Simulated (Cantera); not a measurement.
## Dilute partial oxidation

An isothermal, constant-pressure homogeneous reactor starts with C2H6 : O2 : N2 = 0.014 : 0.0023 : 1 (molar parts), equivalence ratio 21, at 1348 K and 13.8 atm.

Model: GRI-Mech 3.0 (53 species, 325 reactions), integrated in Cantera. GRI-Mech 3.0 stops at C3 and has no aromatics, soot or wall deposition, so with more carbon than oxygen in the feed, carbon stays in small species such as C2H2 where larger ones or solid carbon would form. The pressure lies above the range GRI-Mech 3.0 was tuned for (to about 10 atm).

| t (s) | x C2H6 | x O2 | x NO | x OH | x C2H4 | x CO2 |
|---|---|---|---|---|---|---|
| 2.00e-6 | 0.0138 | 0.00226 | <1e-12 | 3.53e-10 | 2.13e-7 | 5.31e-12 |
| 5.80e-6 | 0.0138 | 0.00226 | <1e-12 | 2.60e-9 | 4.17e-6 | 1.87e-10 |
| 1.68e-5 | 0.0137 | 0.00226 | <1e-12 | 2.28e-8 | 6.72e-5 | 4.99e-9 |
| 4.89e-5 | 0.0131 | 0.00223 | 6.26e-12 | 7.66e-8 | 0.000568 | 6.27e-8 |
| 0.000142 | 0.0111 | 0.00209 | 3.97e-11 | 1.05e-7 | 0.00236 | 3.79e-7 |
| 0.000411 | 0.00590 | 0.00149 | 2.25e-10 | 1.34e-7 | 0.00651 | 3.47e-6 |
| 0.00119 | 0.00100 | 0.000376 | 7.60e-10 | 2.64e-8 | 0.00850 | 1.90e-5 |
| 0.00346 | 0.000153 | 6.41e-5 | 6.45e-10 | 2.38e-9 | 0.00712 | 2.70e-5 |
| 0.0101 | 4.76e-5 | 1.01e-5 | 5.24e-10 | 6.21e-10 | 0.00560 | 2.95e-5 |
| 0.0292 | 2.80e-5 | 8.19e-7 | 4.39e-10 | 3.30e-10 | 0.00422 | 3.06e-5 |
| 0.0846 | 2.01e-5 | 6.37e-9 | 2.87e-10 | 2.67e-10 | 0.00320 | 3.19e-5 |
| 0.246 | 1.72e-5 | <1e-12 | 8.29e-11 | 2.38e-10 | 0.00285 | 3.52e-5 |
| 0.713 | 1.48e-5 | <1e-12 | 3.83e-12 | 2.02e-10 | 0.00262 | 4.32e-5 |
| 2.07 | 1.18e-5 | <1e-12 | <1e-12 | 1.61e-10 | 0.00225 | 5.99e-5 |
| 6.00 | 1.00e-5 | <1e-12 | <1e-12 | 1.32e-10 | 0.00187 | 9.03e-5 |
x: mole fraction; the columns are a selection and need not sum to one.

Equilibrium at this temperature and pressure: C2H6 3.58e-6, O2 <1e-12, NO <1e-12, OH <1e-12, C2H4 0.000422, CO2 3.84e-9 (gas phase only).
